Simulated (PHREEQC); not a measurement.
PHREEQC input (ion-association model, wateq4f.dat):

```
SOLUTION 1
  temp 20
  units mol/kgw
  pH 7 charge
  Cl 0.00094
  Pb 0.00047
  B 0.16
  F 0.64
  S(6) 0.013
  Na 0.026
END
```

Output (species under 1e-10 mol/kgw left out):

```
Initial solution 1.

-----------------------------Solution composition------------------------------

	Elements           Molality       Moles

	B                 1.600e-01   1.600e-01
	Cl                9.400e-04   9.400e-04
	F                 6.400e-01   6.400e-01
	Na                2.600e-02   2.600e-02
	Pb                4.700e-04   4.700e-04
	S(6)              1.300e-02   1.300e-02

----------------------------Description of solution----------------------------

                                       pH  =   0.929      Charge balance
                                       pe  =   4.000
                        Activity of water  =   0.994
                 Ionic strength (mol/kgw)  =   1.760e-01
                       Mass of water (kg)  =   1.000e+00
                 Total alkalinity (eq/kg)  =  -6.400e-01
                       Temperature (°C)  =  20.00
                  Electrical balance (eq)  =  -2.154e-11
 Percent error, 100*(Cat-|An|)/(Cat+|An|)  =  -0.00
                               Iterations  =  10
                                  Total H  = 1.111996e+02
                                  Total O  = 5.557179e+01

----------------------------Distribution of species----------------------------

                                               Log       Log       Log    mole V
   Species          Molality    Activity  Molality  Activity     Gamma  cm³/mol

   H+              1.464e-01   1.177e-01    -0.834    -0.929    -0.095      0.00
   H2O             5.551e+01   9.938e-01     1.744    -0.003     0.000     18.05
B             1.600e-01
   BF4-            1.533e-01   1.065e-01    -0.815    -0.972    -0.158     (0)
   H3BO3           3.301e-03   3.437e-03    -2.481    -2.464     0.018     (0)
   BF3OH-          3.214e-03   2.235e-03    -2.493    -2.651    -0.158     (0)
   BF2(OH)2-       2.298e-04   1.597e-04    -3.639    -3.797    -0.158     (0)
   BF(OH)3-        1.832e-07   1.274e-07    -6.737    -6.895    -0.158     (0)
Cl            9.400e-04
   Cl-             9.358e-04   6.770e-04    -3.029    -3.169    -0.141     (0)
   PbCl+           4.183e-06   3.153e-06    -5.379    -5.501    -0.123     (0)
   PbCl2           3.572e-09   3.720e-09    -8.447    -8.429     0.018     (0)
F             6.400e-01
   BF4-            1.533e-01   1.065e-01    -0.815    -0.972    -0.158     (0)
   HF              1.522e-02   1.585e-02    -1.818    -1.800     0.018     (0)
   BF3OH-          3.214e-03   2.235e-03    -2.493    -2.651    -0.158     (0)
   H2F2            7.514e-04   7.824e-04    -3.124    -3.107     0.018     (0)
   BF2(OH)2-       2.298e-04   1.597e-04    -3.639    -3.797    -0.158     (0)
   F-              1.365e-04   9.817e-05    -3.865    -4.008    -0.143     (0)
   HF2-            7.963e-06   5.725e-06    -5.099    -5.242    -0.143     (0)
   NaF             1.057e-06   1.101e-06    -5.976    -5.958     0.018     (0)
   PbF+            3.073e-07   2.317e-07    -6.512    -6.635    -0.123     (0)
   BF(OH)3-        1.832e-07   1.274e-07    -6.737    -6.895    -0.158     (0)
   PbF2            4.459e-10   4.643e-10    -9.351    -9.333     0.018     (0)
Na            2.600e-02
   Na+             2.591e-02   1.948e-02    -1.587    -1.710    -0.124     (0)
   NaSO4-          9.383e-05   7.088e-05    -4.028    -4.149    -0.122     (0)
   NaF             1.057e-06   1.101e-06    -5.976    -5.958     0.018     (0)
Pb            4.700e-04
   Pb+2            4.111e-04   1.327e-04    -3.386    -3.877    -0.491     (0)
   PbSO4           5.372e-05   5.594e-05    -4.270    -4.252     0.018     (0)
   PbCl+           4.183e-06   3.153e-06    -5.379    -5.501    -0.123     (0)
   Pb(SO4)2-2      6.818e-07   2.201e-07    -6.166    -6.657    -0.491     (0)
   PbF+            3.073e-07   2.317e-07    -6.512    -6.635    -0.123     (0)
   PbCl2           3.572e-09   3.720e-09    -8.447    -8.429     0.018     (0)
   PbF2            4.459e-10   4.643e-10    -9.351    -9.333     0.018     (0)
S(6)          1.300e-02
   HSO4-           1.043e-02   7.709e-03    -1.982    -2.113    -0.131     (0)
   SO4-2           2.426e-03   7.497e-04    -2.615    -3.125    -0.510     (0)
   NaSO4-          9.383e-05   7.088e-05    -4.028    -4.149    -0.122     (0)
   PbSO4           5.372e-05   5.594e-05    -4.270    -4.252     0.018     (0)
   Pb(SO4)2-2      6.818e-07   2.201e-07    -6.166    -6.657    -0.491     (0)

------------------------------Saturation indices-------------------------------

  Phase               SI** log IAP   log K(293 K,   1 atm)

  Anglesite         0.81     -7.00   -7.82  PbSO4
  Cotunnite        -5.38    -10.22   -4.84  PbCl2
  H2(g)            -9.86    -12.99   -3.13  H2
  H2O(g)           -1.64     -0.00    1.64  H2O
  Halite           -6.45     -4.88    1.57  NaCl
  Larnakite        -8.82     -9.02   -0.20  PbO:PbSO4
  Litharge        -14.95     -2.02   12.92  PbO
  Massicot        -15.14     -2.02   13.12  PbO
  Matlockite       -1.53    -11.05   -9.53  PbClF
  Minium          -71.18      3.79   74.97  Pb3O4
  Mirabilite       -5.22     -6.57   -1.35  Na2SO4:10H2O
  O2(g)           -65.20    -68.05   -2.85  O2
  Pb(BO2)2        -14.62     -6.94    7.68  Pb(BO2)2
  Pb(OH)2         -10.35     -2.02    8.32  Pb(OH)2
  Pb2O(OH)2       -30.25     -4.05   26.20  PbO:Pb(OH)2
  Pb2O3           -55.23      5.81   61.04  Pb2O3
  Pb3O2SO4        -21.70    -11.04   10.66  PbSO4:2PbO
  Pb4(OH)6SO4     -34.17    -13.07   21.10  Pb4(OH)6SO4
  Pb4O3SO4        -35.60    -13.07   22.54  PbSO4:3PbO
  PbF2             -4.46    -11.89   -7.43  PbF2
  PbMetal         -16.14    -11.88    4.26  Pb
  PbO:0.3H2O      -15.00     -2.02   12.98  PbO:0.33H2O
  Plattnerite     -42.35      7.83   50.18  PbO2
  Thenardite       -6.37     -6.55   -0.17  Na2SO4

**For a gas, SI = log10(fugacity). Fugacity = pressure * phi / 1 atm.
  For ideal gases, phi = 1.
```

This is a speciation only: nothing precipitates in the calculation. Examples of supersaturated solids here: Anglesite. Others may be too. Real BF4- forms and hydrolyses slowly; the run takes it at equilibrium. Rows of some solids may be left out of the saturation table. The pe isn't typed and stays at its default of 4, so the indices of metals, sulfur and redox gases mean little.
